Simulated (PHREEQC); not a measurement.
PHREEQC input (ion-association model, phreeqc.dat):

```
SOLUTION 1
  temp 25
  units mol/kgw
  pH 7 charge
  F 0.02163
  Na 0.00063
  Si 0.0015
  N(-3) 0.003
END
```

Output (species under 1e-08 mol/kgw left out):

```
Initial solution 1.

-----------------------------Solution composition------------------------------

	Elements           Molality       Moles

	F                 2.163e-02   2.163e-02
	N(-3)             3.000e-03   3.000e-03
	Na                6.300e-04   6.300e-04
	Si                1.500e-03   1.500e-03

----------------------------Description of solution----------------------------

                                       pH  =   2.640      Charge balance
                                       pe  =   4.000
    Specific Conductance (µS/cm,  25°C)  = 1210
                        Density (g/cm³)  =   0.99734
                               Volume (L)  =   1.00320
                        Activity of water  =   1.000
                 Ionic strength (mol/kgw)  =   7.616e-03
                       Mass of water (kg)  =   1.000e+00
                 Total alkalinity (eq/kg)  =  -1.800e-02
                       Temperature (°C)  =  25.00
                  Electrical balance (eq)  =   2.949e-17
 Percent error, 100*(Cat-|An|)/(Cat+|An|)  =   0.00
                               Iterations  =   8
                                  Total H  = 1.110364e+02
                                  Total O  = 5.550622e+01

----------------------------Distribution of species----------------------------

                                               Log       Log       Log    mole V
   Species          Molality    Activity  Molality  Activity     Gamma  cm³/mol

   H+              2.487e-03   2.292e-03    -2.604    -2.640    -0.035      0.00
   H2O             5.551e+01   9.997e-01     1.744    -0.000     0.000     18.07
F             2.163e-02
   HF              9.405e-03   9.421e-03    -2.027    -2.026     0.001     12.50
   F-              3.008e-03   2.740e-03    -2.522    -2.562    -0.040     -1.26
   SiF6-2          1.500e-03   1.048e-03    -2.824    -2.980    -0.156     42.78
   HF2-            1.086e-04   9.905e-05    -3.964    -4.004    -0.040     22.11
   NaF             9.047e-07   9.063e-07    -6.043    -6.043     0.001      7.26
N(-3)         3.000e-03
   NH4+            3.000e-03   2.726e-03    -2.523    -2.564    -0.042     18.01
Na            6.300e-04
   Na+             6.291e-04   5.748e-04    -3.201    -3.241    -0.039     -1.40
   NaF             9.047e-07   9.063e-07    -6.043    -6.043     0.001      7.26
Si            1.500e-03
   SiF6-2          1.500e-03   1.048e-03    -2.824    -2.980    -0.156     42.78
   H4SiO4          5.903e-08   5.913e-08    -7.229    -7.228     0.001     52.08

------------------------------Saturation indices-------------------------------

  Phase               SI** log IAP   log K(298 K,   1 atm)

  Chalcedony       -3.68     -7.23   -3.55  SiO2
  H2(g)           -13.33    -16.43   -3.10  H2
  H2O(g)           -1.50     -0.00    1.50  H2O
  NH3(g)          -10.97     -9.17    1.80  NH3
  O2(g)           -56.63    -59.52   -2.89  O2
  Quartz           -3.25     -7.23   -3.98  SiO2
  SiO2(a)          -4.52     -7.23   -2.71  SiO2

**For a gas, SI = log10(fugacity). Fugacity = pressure * phi / 1 atm.
  For ideal gases, phi = 1.
```

No solid was allowed to form. SiF6-2 is the database's only silicon fluoride. Rows of some solids may be left out of the saturation table. The pe isn't typed and stays at its default of 4, so the indices of metals, sulfur and redox gases mean little. The printed conductance leaves out ions that have no diffusion coefficient in the database.
